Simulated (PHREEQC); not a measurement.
Predominance of Fe at 25 °C: total Fe 0.0006 mol/kgw, S(6) 0.00029, in an inert sodium salt; pH is set by adding NaOH or an inert acid, and the ionic strength runs from 0.0037 to 0.14 mol/kgw over the map. No CO2 enters from the air. The second axis is pe, inside the stability field of water, with full redox equilibrium. Solids allowed: Hematite, Jarosite-Na, Mackinawite, Melanterite, Magnetite, Pyrite. Others were left out.  Each point names the form that holds most of the Fe.

Equilibrium calculation in PHREEQC: ion-association model, wateq4f.dat.

### Question
Which form predominates at each of these points? (1) pH 8, pe -6 (Eh -0.35 V); (2) pH 9, pe -7 (Eh -0.41 V); (3) pH 8, pe 10 (Eh 0.59 V); (4) pH 4, pe -2 (Eh -0.12 V).

### Answer
(1) Magnetite (solid); (2) Magnetite (solid); (3) Hematite (solid); (4) Fe+2.

Phases and species missing from the database can't appear, and slow reactions may keep a real system off this map.  Solid Fe(OH)2 and iron metal are not in the database.
